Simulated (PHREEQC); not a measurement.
PHREEQC input (ion-association model, wateq4f.dat):

```
SOLUTION 1
  temp 35
  units mmol/kgw
  pH 3.41
  pe 9.8
  Na 3.6
  K 6.7
  Ca 6.59
  Mg 3.31
  Cl 4.8
  S(6) 14.1
  Pb 0.00711
  B 0.0388
  O(0) 0.52
  Zn 0.136
  Fe(3) 0.373
END
```

Output (species under 1e-12 mol/kgw left out):

```
Initial solution 1.

-----------------------------Solution composition------------------------------

	Elements           Molality       Moles

	B                 3.880e-05   3.880e-05
	Ca                6.590e-03   6.590e-03
	Cl                4.800e-03   4.800e-03
	Fe(3)             3.730e-04   3.730e-04
	K                 6.700e-03   6.700e-03
	Mg                3.310e-03   3.310e-03
	Na                3.600e-03   3.600e-03
	O(0)              5.200e-04   5.200e-04
	Pb                7.110e-06   7.110e-06
	S(6)              1.410e-02   1.410e-02
	Zn                1.360e-04   1.360e-04

----------------------------Description of solution----------------------------

                                       pH  =   3.410
                                       pe  =   9.800
                        Activity of water  =   0.999
                 Ionic strength (mol/kgw)  =   4.054e-02
                       Mass of water (kg)  =   1.000e+00
                 Total alkalinity (eq/kg)  =  -1.188e-03
                       Temperature (°C)  =  35.00
                  Electrical balance (eq)  =  -1.052e-03
 Percent error, 100*(Cat-|An|)/(Cat+|An|)  =  -2.17
                               Iterations  =   8
                                  Total H  = 1.110136e+02
                                  Total O  = 5.556354e+01

---------------------------------Redox couples---------------------------------

	Redox couple             pe  Eh (volts)

	O(-2)/O(0)          16.4133      1.0035

----------------------------Distribution of species----------------------------

                                               Log       Log       Log    mole V
   Species          Molality    Activity  Molality  Activity     Gamma  cm³/mol

   H+              4.523e-04   3.890e-04    -3.345    -3.410    -0.065      0.00
   OH-             6.413e-11   5.275e-11   -10.193   -10.278    -0.085     (0)
   H2O             5.551e+01   9.994e-01     1.744    -0.000     0.000     18.12
B             3.880e-05
   H3BO3           3.880e-05   3.916e-05    -4.411    -4.407     0.004     (0)
   H2BO3-          8.496e-11   6.912e-11   -10.071   -10.160    -0.090     (0)
Ca            6.590e-03
   Ca+2            4.389e-03   2.164e-03    -2.358    -2.665    -0.307     (0)
   CaSO4           2.194e-03   2.215e-03    -2.659    -2.655     0.004     (0)
   CaHSO4+         6.966e-06   5.785e-06    -5.157    -5.238    -0.081     (0)
   CaOH+           1.096e-12   9.224e-13   -11.960   -12.035    -0.075     (0)
Cl            4.800e-03
   Cl-             4.798e-03   3.953e-03    -2.319    -2.403    -0.084     (0)
   ZnCl+           8.196e-07   6.777e-07    -6.086    -6.169    -0.083     (0)
   FeCl+2          6.445e-07   3.129e-07    -6.191    -6.505    -0.314     (0)
   PbCl+           3.363e-07   2.793e-07    -6.473    -6.554    -0.081     (0)
   FeCl2+          4.895e-09   4.065e-09    -8.310    -8.391    -0.081     (0)
   ZnCl2           2.889e-09   2.916e-09    -8.539    -8.535     0.004     (0)
   PbCl2           1.447e-09   1.460e-09    -8.840    -8.836     0.004     (0)
   ZnCl3-          1.658e-11   1.371e-11   -10.781   -10.863    -0.083     (0)
   ZnOHCl          1.385e-11   1.398e-11   -10.859   -10.855     0.004     (0)
   PbCl3-          5.860e-12   4.866e-12   -11.232   -11.313    -0.081     (0)
   FeCl3           1.592e-12   1.607e-12   -11.798   -11.794     0.004     (0)
Fe(3)         3.730e-04
   FeSO4+          1.471e-04   1.228e-04    -3.832    -3.911    -0.078     (0)
   FeOH+2          1.165e-04   5.654e-05    -3.934    -4.248    -0.314     (0)
   Fe(OH)2+        8.287e-05   6.942e-05    -4.082    -4.159    -0.077     (0)
   Fe(SO4)2-       1.575e-05   1.308e-05    -4.803    -4.884    -0.081     (0)
   Fe+3            7.481e-06   1.929e-06    -5.126    -5.715    -0.589     (0)
   Fe2(OH)2+4      1.128e-06   5.769e-08    -5.948    -7.239    -1.291     (0)
   FeCl+2          6.445e-07   3.129e-07    -6.191    -6.505    -0.314     (0)
   FeHSO4+2        2.724e-07   1.295e-07    -6.565    -6.888    -0.323     (0)
   Fe3(OH)4+5      3.568e-08   3.427e-10    -7.448    -9.465    -2.018     (0)
   Fe(OH)3         3.470e-08   3.502e-08    -7.460    -7.456     0.004     (0)
   FeCl2+          4.895e-09   4.065e-09    -8.310    -8.391    -0.081     (0)
   FeCl3           1.592e-12   1.607e-12   -11.798   -11.794     0.004     (0)
K             6.700e-03
   K+              6.453e-03   5.315e-03    -2.190    -2.274    -0.084     (0)
   KSO4-           2.474e-04   2.072e-04    -3.607    -3.684    -0.077     (0)
Mg            3.310e-03
   Mg+2            1.944e-03   9.784e-04    -2.711    -3.009    -0.298     (0)
   MgSO4           1.366e-03   1.379e-03    -2.864    -2.860     0.004     (0)
   MgOH+           2.586e-11   2.186e-11   -10.587   -10.660    -0.073     (0)
Na            3.600e-03
   Na+             3.513e-03   2.925e-03    -2.454    -2.534    -0.080     (0)
   NaSO4-          8.721e-05   7.306e-05    -4.059    -4.136    -0.077     (0)
O(0)          5.200e-04
   O2              2.600e-04   2.624e-04    -3.585    -3.581     0.004     (0)
Pb            7.110e-06
   PbSO4           3.646e-06   3.680e-06    -5.438    -5.434     0.004     (0)
   Pb+2            2.936e-06   1.396e-06    -5.532    -5.855    -0.323     (0)
   PbCl+           3.363e-07   2.793e-07    -6.473    -6.554    -0.081     (0)
   Pb(SO4)2-2      1.904e-07   9.052e-08    -6.720    -7.043    -0.323     (0)
   PbCl2           1.447e-09   1.460e-09    -8.840    -8.836     0.004     (0)
   PbOH+           8.421e-11   6.993e-11   -10.075   -10.155    -0.081     (0)
   PbCl3-          5.860e-12   4.866e-12   -11.232   -11.313    -0.081     (0)
S(6)          1.410e-02
   SO4-2           9.691e-03   4.687e-03    -2.014    -2.329    -0.315     (0)
   CaSO4           2.194e-03   2.215e-03    -2.659    -2.655     0.004     (0)
   MgSO4           1.366e-03   1.379e-03    -2.864    -2.860     0.004     (0)
   HSO4-           2.677e-04   2.224e-04    -3.572    -3.653    -0.080     (0)
   KSO4-           2.474e-04   2.072e-04    -3.607    -3.684    -0.077     (0)
   FeSO4+          1.471e-04   1.228e-04    -3.832    -3.911    -0.078     (0)
   NaSO4-          8.721e-05   7.306e-05    -4.059    -4.136    -0.077     (0)
   ZnSO4           4.876e-05   4.922e-05    -4.312    -4.308     0.004     (0)
   Fe(SO4)2-       1.575e-05   1.308e-05    -4.803    -4.884    -0.081     (0)
   CaHSO4+         6.966e-06   5.785e-06    -5.157    -5.238    -0.081     (0)
   Zn(SO4)2-2      3.660e-06   1.740e-06    -5.437    -5.759    -0.323     (0)
   PbSO4           3.646e-06   3.680e-06    -5.438    -5.434     0.004     (0)
   FeHSO4+2        2.724e-07   1.295e-07    -6.565    -6.888    -0.323     (0)
   Pb(SO4)2-2      1.904e-07   9.052e-08    -6.720    -7.043    -0.323     (0)
Zn            1.360e-04
   Zn+2            8.276e-05   4.158e-05    -4.082    -4.381    -0.299     (0)
   ZnSO4           4.876e-05   4.922e-05    -4.312    -4.308     0.004     (0)
   Zn(SO4)2-2      3.660e-06   1.740e-06    -5.437    -5.759    -0.323     (0)
   ZnCl+           8.196e-07   6.777e-07    -6.086    -6.169    -0.083     (0)
   ZnCl2           2.889e-09   2.916e-09    -8.539    -8.535     0.004     (0)
   ZnOH+           2.938e-10   2.440e-10    -9.532    -9.613    -0.081     (0)
   ZnCl3-          1.658e-11   1.371e-11   -10.781   -10.863    -0.083     (0)
   ZnOHCl          1.385e-11   1.398e-11   -10.859   -10.855     0.004     (0)

------------------------------Saturation indices-------------------------------

  Phase               SI** log IAP   log K(308 K,   1 atm)

  Anglesite        -0.45     -8.18   -7.74  PbSO4
  Bianchite        -4.94     -6.71   -1.77  ZnSO4:6H2O
  Brucite         -12.39      3.81   16.20  Mg(OH)2
  Cotunnite        -6.02    -10.66   -4.64  PbCl2
  Epsomite         -3.27     -5.34   -2.07  MgSO4:7H2O
  Fe(OH)2.7Cl.3     5.81      2.77   -3.04  Fe(OH)2.7Cl0.3
  Fe(OH)3(a)       -0.38      4.51    4.89  Fe(OH)3
  Goethite          5.86      4.51   -1.34  FeOOH
  Goslarite        -4.83     -6.71   -1.88  ZnSO4:7H2O
  Gypsum           -0.41     -4.99   -4.59  CaSO4:2H2O
  H2(g)           -26.42    -29.61   -3.19  H2
  H2O(g)           -1.26     -0.00    1.26  H2O
  Halite           -6.54     -4.94    1.60  NaCl
  Hematite         13.77      9.03   -4.74  Fe2O3
  Jarosite(ss)      5.98     -3.85   -9.83  (K0.77Na0.03H0.2)Fe3(SO4)2(OH)6
  Jarosite-K        6.34     -3.62   -9.95  KFe3(SO4)2(OH)6
  Jarosite-Na       2.26     -3.88   -6.14  NaFe3(SO4)2(OH)6
  JarositeH         1.95     -4.75   -6.70  (H3O)Fe3(SO4)2(OH)6
  Larnakite        -6.79     -7.22   -0.43  PbO:PbSO4
  Litharge        -11.37      0.96   12.33  PbO
  Maghemite         2.64      9.03    6.39  Fe2O3
  Massicot        -11.55      0.96   12.51  PbO
  Minium          -41.93     29.31   71.25  Pb3O4
  Mirabilite       -6.74     -7.40   -0.66  Na2SO4:10H2O
  O2(g)            -0.62     -3.58   -2.96  O2
  Pb(BO2)2        -15.32     -7.85    7.47  Pb(BO2)2
  Pb(OH)2          -6.85      0.96    7.82  Pb(OH)2
  Pb2O(OH)2       -24.27      1.93   26.20  PbO:Pb(OH)2
  Pb2O3           -32.69     28.35   61.04  Pb2O3
  Pb3O2SO4        -16.16     -6.25    9.91  PbSO4:2PbO
  Pb4(OH)6SO4     -26.39     -5.29   21.10  Pb4(OH)6SO4
  Pb4O3SO4        -26.56     -5.29   21.27  PbSO4:3PbO
  PbMetal         -29.73    -25.46    4.28  Pb
  PbO:0.3H2O      -12.02      0.96   12.98  PbO:0.33H2O
  Plattnerite     -20.23     27.38   47.62  PbO2
  Portlandite     -17.91      4.15   22.06  Ca(OH)2
  Thenardite       -7.20     -7.40   -0.19  Na2SO4
  Zincite(c)       -8.18      2.44   10.62  ZnO
  Zincosite        -9.26     -6.71    2.55  ZnSO4
  Zn(OH)2-a       -10.01      2.44   12.45  Zn(OH)2
  Zn(OH)2-b        -9.31      2.44   11.75  Zn(OH)2
  Zn(OH)2-c        -9.76      2.44   12.20  Zn(OH)2
  Zn(OH)2-e        -9.06      2.44   11.50  Zn(OH)2
  Zn(OH)2-g        -9.27      2.44   11.71  Zn(OH)2
  Zn2(OH)2SO4     -11.77     -4.27    7.50  Zn2(OH)2SO4
  Zn2(OH)3Cl      -16.14     -0.94   15.20  Zn2(OH)3Cl
  Zn3O(SO4)2      -28.53    -10.98   17.55  ZnO:2ZnSO4
  Zn4(OH)6SO4     -27.80      0.60   28.40  Zn4(OH)6SO4
  Zn5(OH)8Cl2     -37.93      0.57   38.50  Zn5(OH)8Cl2
  ZnCl2           -15.80     -9.19    6.61  ZnCl2
  ZnMetal         -48.86    -23.98   24.88  Zn
  ZnO(a)           -8.87      2.44   11.31  ZnO
  ZnSO4:H2O        -5.89     -6.71   -0.82  ZnSO4:H2O

**For a gas, SI = log10(fugacity). Fugacity = pressure * phi / 1 atm.
  For ideal gases, phi = 1.
```

No solid was allowed to form. Examples of supersaturated solids here: Jarosite-K, Jarosite-Na. Others may be too. Rows of some solids may be left out of the saturation table. Solids whose constants lack an enthalpy keep their 25 °C log K in the table.
